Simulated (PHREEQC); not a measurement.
Predominance of Cd at 25 °C: total Cd 3e-05 mol/kgw, in an inert sodium salt; pH is set by adding NaOH or an inert acid, and the ionic strength runs from 0.10 to 0.49 mol/kgw over the map. No CO2 enters from the air. The second axis is log10 of total C(4) in mol/kgw; Cd is present as Cd, under 0.21 atm of O2. Solids allowed: Cd(OH)2, Otavite. Others were left out.  Each point names the form that holds most of the Cd.

Model: ion-association model, wateq4f.dat, run in PHREEQC.

Task: At log total C(4) = -3.5, how does the predominant form change with pH (grid from 2 to 12, step 0.83)?

Result: Cd+2 at pH 2 to 7; Otavite (solid) at pH 7.83 to 10.33; Cd(OH)2 (solid) at pH 11.17 to 12.

Task: At log total C(4) = -6, how does the predominant form change with pH (grid from 2 to 12, step 0.83)?

Result: Cd+2 at pH 2 to 8.67; Cd(OH)2 (solid) at pH 9.5 to 12.

Phases and species missing from the database can't appear, and slow reactions may keep a real system off this map.
